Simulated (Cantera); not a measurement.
**Thermodynamics of silicon carbide growth, feed CH3SiH3 + C2H4 + H2**

Input: 1 mol CH3SiH3, 0.58 mol C2H4, a varied amount of H2, held at 10000 Pa.

Method: chemical equilibrium by Gibbs-energy minimisation in Cantera with the NASA 1993 tables (ideal gas, pure condensed phases). Candidate condensed phases: C, C6H6, C7H8, C8H18, Si, SiC; 87 gas species. The feed counts by its element totals alone. Equilibrium is a limit: real reactors are often held back by kinetics, nucleation or transport.

Question: Map the stable condensed phases over T = 1323, 1423, 1523, 1623, 1723, 1823, 1923, 2023, 2123, 2223, 2323 K and n(H2) in mol = 2.5, 4.5, 8.1, 15, 26, 47, 84, 150, 270, 490.

Answer: 
```
T in K \ n(H2) in mol
         2.5 4.5 8.1  15  26  47  84 150 270 490
   2323    A   A   A   A   A   A   A   B   B   C
   2223    A   A   A   A   A   A   A   A   B   B
   2123    A   A   A   A   A   A   A   A   A   B
   2023    A   A   A   A   A   A   A   A   A   A
   1923    A   A   A   A   A   A   A   A   A   A
   1823    A   A   A   A   A   A   A   A   A   A
   1723    A   A   A   A   A   A   A   A   A   A
   1623    A   A   A   A   A   A   A   A   A   A
   1523    A   A   A   A   A   A   A   A   A   A
   1423    A   A   A   A   A   A   A   A   A   A
   1323    A   A   A   A   A   A   A   A   A   A
```
A: C + SiC; B: SiC; C: gas only.
